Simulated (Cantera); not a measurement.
**Adiabatic ignition**

An adiabatic, constant-volume homogeneous reactor starts with C₂H₄ : O₂ : N₂ = 1 : 3 : 22 (molar parts), equivalence ratio 1.0, at 975 K and 18.0 bar.

Detailed kinetics in Cantera: GRI-Mech 3.0 (53 species, 325 reactions). GRI-Mech 3.0 was tuned for natural gas; its chemistry of ethylene as a main component is partial and can be far from experiment. The pressure lies above the range GRI-Mech 3.0 was tuned for (to about 10 atm). Below about 1000 K GRI-Mech 3.0 lacks low-temperature oxidation paths.

```json
[
 {"t (s)": "7.00e-6", "T (K)": "975", "P (bar)": "18.0", "x C₂H₄": "0.0385", "x O₂": "0.115", "x H₂O": "<1e-12", "x H₂": "1.40e-12", "x O": "<1e-12", "x OH": "<1e-12"},
 {"t (s)": "1.49e-5", "T (K)": "975", "P (bar)": "18.0", "x C₂H₄": "0.0385", "x O₂": "0.115", "x H₂O": "<1e-12", "x H₂": "2.98e-12", "x O": "<1e-12", "x OH": "<1e-12"},
 {"t (s)": "3.18e-5", "T (K)": "975", "P (bar)": "18.0", "x C₂H₄": "0.0385", "x O₂": "0.115", "x H₂O": "<1e-12", "x H₂": "6.35e-12", "x O": "<1e-12", "x OH": "<1e-12"},
 {"t (s)": "6.79e-5", "T (K)": "975", "P (bar)": "18.0", "x C₂H₄": "0.0385", "x O₂": "0.115", "x H₂O": "<1e-12", "x H₂": "1.35e-11", "x O": "<1e-12", "x OH": "<1e-12"},
 {"t (s)": "0.000145", "T (K)": "975", "P (bar)": "18.0", "x C₂H₄": "0.0385", "x O₂": "0.115", "x H₂O": "<1e-12", "x H₂": "2.89e-11", "x O": "<1e-12", "x OH": "<1e-12"},
 {"t (s)": "0.000309", "T (K)": "975", "P (bar)": "18.0", "x C₂H₄": "0.0385", "x O₂": "0.115", "x H₂O": "<1e-12", "x H₂": "6.15e-11", "x O": "<1e-12", "x OH": "<1e-12"},
 {"t (s)": "0.000658", "T (K)": "975", "P (bar)": "18.0", "x C₂H₄": "0.0385", "x O₂": "0.115", "x H₂O": "<1e-12", "x H₂": "1.31e-10", "x O": "<1e-12", "x OH": "<1e-12"},
 {"t (s)": "0.00140", "T (K)": "975", "P (bar)": "18.0", "x C₂H₄": "0.0385", "x O₂": "0.115", "x H₂O": "<1e-12", "x H₂": "2.80e-10", "x O": "<1e-12", "x OH": "<1e-12"},
 {"t (s)": "0.00299", "T (K)": "975", "P (bar)": "18.0", "x C₂H₄": "0.0385", "x O₂": "0.115", "x H₂O": "<1e-12", "x H₂": "5.97e-10", "x O": "<1e-12", "x OH": "<1e-12"},
 {"t (s)": "0.00638", "T (K)": "975", "P (bar)": "18.0", "x C₂H₄": "0.0385", "x O₂": "0.115", "x H₂O": "<1e-12", "x H₂": "1.27e-9", "x O": "<1e-12", "x OH": "<1e-12"},
 {"t (s)": "0.0136", "T (K)": "975", "P (bar)": "18.0", "x C₂H₄": "0.0385", "x O₂": "0.115", "x H₂O": "2.47e-12", "x H₂": "2.71e-9", "x O": "<1e-12", "x OH": "<1e-12"},
 {"t (s)": "0.0290", "T (K)": "975", "P (bar)": "18.0", "x C₂H₄": "0.0385", "x O₂": "0.115", "x H₂O": "7.81e-12", "x H₂": "5.79e-9", "x O": "<1e-12", "x OH": "<1e-12"},
 {"t (s)": "0.0619", "T (K)": "975", "P (bar)": "18.0", "x C₂H₄": "0.0385", "x O₂": "0.115", "x H₂O": "4.13e-11", "x H₂": "1.23e-8", "x O": "<1e-12", "x OH": "<1e-12"},
 {"t (s)": "0.132", "T (K)": "975", "P (bar)": "18.0", "x C₂H₄": "0.0385", "x O₂": "0.115", "x H₂O": "1.77e-9", "x H₂": "2.64e-8", "x O": "<1e-12", "x OH": "<1e-12"},
 {"t (s)": "0.281", "T (K)": "2563", "P (bar)": "47.6", "x C₂H₄": "<1e-12", "x O₂": "0.00312", "x H₂O": "0.0738", "x H₂": "0.00155", "x O": "0.000160", "x OH": "0.00201"},
 {"t (s)": "0.600", "T (K)": "2563", "P (bar)": "47.6", "x C₂H₄": "<1e-12", "x O₂": "0.00312", "x H₂O": "0.0738", "x H₂": "0.00155", "x O": "0.000160", "x OH": "0.00201"}
]
```
x: mole fraction; the columns are a selection and need not sum to one.

The time of steepest temperature rise is 0.155 s and the temperature at 0.600 s is 2563 K. The equilibrium temperature is 2563 K. The x(C₂H₄) at 0.600 s is <1e-12 (gas-phase equilibrium <1e-12) and the x(O₂) at 0.600 s comes out as 0.00312 (gas-phase equilibrium 0.00312). The x(H₂O) at 0.600 s comes out as 0.0738 (gas-phase equilibrium 0.0738).
